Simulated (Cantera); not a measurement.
Predominance diagram of Ti at 1225 K against the partial pressures of O2 and CO (log10, bar). Cantera with NASA thermochemical tables; ideal gases at 1 bar, condensed phases pure. Candidates: Ti(β), TiC(s), TiO(s), TiO2(rutile), Ti2O3(s), Ti3O5(s), Ti4O7(s). Only these pure phases compete in this equilibrium. TiC, TiO: taken at fixed stoichiometry. Not in the tables: Magnéli phases beyond Ti4O7, TiC-TiO solid solutions.

```
log p(CO) \ log p(O2)
        columns: -28, -26.1, -24.3, -22.4, -20.5, -18.7, -16.8, -14.9, -13.1, -11.2, -9.3, -7.5, -5.6, -3.7, -1.9, 0
      0  A A A A A B B B B A A A A A A A
   -0.9  A A A A B B B B B A A A A A A A
   -1.9  A A A C B B B B B B B A A A A A
   -2.8  A A D C B B B B B B B B A A A A
   -3.7  A D E C B B B B B B B B A A A A
   -4.6  A D E C B B B B B B B B B A A A
   -5.6  D E E C B B B B B B B B B B B A
   -6.5  D E E C B B B B B B B B B B B A
   -7.4  D E E C B B B B B B B B B B B B
   -8.4  E E E C B B B B B B B B B B B B
   -9.3  E E E C B B B B B B B B B B B B
  -10.2  E E E C B B B B B B B B B B B B
  -11.1  E E E C B B B B B B B B B B B B
  -12.1  E E E C B B B B B B B B B B B B
    -13  E E E C B B B B B B B B B B B B
```

A: out of reach (another gas would pass 10 bar, or a non-metal would condense); B: TiO2(rutile); C: Ti4O7(s); D: TiC(s); E: Ti2O3(s).
